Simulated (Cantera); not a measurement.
A Cantera script and its output.

```python
import numpy as np
import cantera as ct

gas = ct.Solution("gri30.yaml")
gas.TPX = 400, 101325, {'CH4': 1, 'O2': 3.03, 'N2': 11.4}
flame = ct.FreeFlame(gas, width=0.04)
flame.set_refine_criteria(ratio=3, slope=0.08, curve=0.16)
flame.transport_model = "mixture-averaged"
flame.solve(loglevel=0, auto=True)
z, T = flame.grid, flame.T
thick = (T[-1] - T[0]) / np.gradient(T, z).max()
show = ['CH4', 'O2', 'NO', 'H', 'CH2O', 'H2O2']
print(f"laminar burning velocity  {flame.velocity[0] * 100:.3f} cm/s")
print(f"burnt temperature         {T[-1]:.1f} K")
print(f"thermal thickness         {thick * 1e3:.4f} mm")
print(f"grid points               {len(z)}")
z0 = z[flame.heat_release_rate.argmax()]
print(f"{'z/mm':>9s}{'T/K':>9s}{'u/(m/s)':>9s}" + "".join(f"{s:>11s}" for s in show))
rows = []
for k in (-3, -2, -1.5, -1, -0.5, -0.25, 0, 0.25, 0.5, 1, 2, 4, 8):
    zz = z0 + k * thick
    rows.append([k * thick, np.interp(zz, z, T), np.interp(zz, z, flame.velocity),
                 *(np.interp(zz, z, flame.X[gas.species_index(s)]) for s in show)])
    print(f"{rows[-1][0] * 1e3:9.3f}{rows[-1][1]:9.1f}{rows[-1][2]:9.3f}" + "".join(f"{x:11.3e}" for x in rows[-1][3:]))
```

Result:

```
laminar burning velocity  29.851 cm/s
burnt temperature         1846.8 K
thermal thickness         0.6113 mm
grid points               130
     z/mm      T/K  u/(m/s)        CH4         O2         NO          H       CH2O       H2O2
   -1.834    400.4    0.299  6.476e-02  1.963e-01  4.270e-11  3.535e-16  1.288e-07  4.269e-08
   -1.223    405.3    0.303  6.442e-02  1.959e-01  6.433e-10  1.970e-13  2.819e-06  6.091e-07
   -0.917    420.1    0.314  6.351e-02  1.948e-01  2.930e-09  5.824e-12  1.438e-05  2.416e-06
   -0.611    499.3    0.375  5.908e-02  1.890e-01  2.478e-08  1.075e-09  1.082e-04  1.160e-05
   -0.306    855.0    0.646  3.990e-02  1.596e-01  3.733e-07  9.247e-06  6.488e-04  3.276e-05
   -0.153   1186.7    0.900  2.153e-02  1.285e-01  8.909e-07  1.281e-04  7.828e-04  2.422e-05
    0.000   1506.3    1.143  4.526e-03  9.394e-02  1.606e-06  7.891e-04  3.817e-04  1.887e-06
    0.153   1638.3    1.239  2.217e-04  7.705e-02  2.437e-06  1.362e-03  3.248e-05  6.306e-07
    0.306   1691.9    1.275  6.211e-06  7.205e-02  3.094e-06  1.304e-03  1.043e-06  5.142e-07
    0.611   1752.8    1.316  1.053e-08  6.892e-02  3.967e-06  8.095e-04  1.998e-09  3.522e-07
    1.223   1803.8    1.350  3.537e-13  6.741e-02  4.882e-06  2.845e-04  5.513e-13  2.049e-07
    2.445   1832.3    1.369  2.047e-18  6.697e-02  5.607e-06  5.952e-05  6.014e-14  1.037e-07
    4.890   1843.3    1.377  3.133e-19  6.694e-02  6.058e-06  1.123e-05  6.942e-15  5.310e-08
```

Cantera simulation using GRI-Mech 3.0 (53 species, 325 reactions); the numbers are that mechanism's predictions, not measurements. Burning velocities carry a grid error of a few per cent, more on coarse grids.
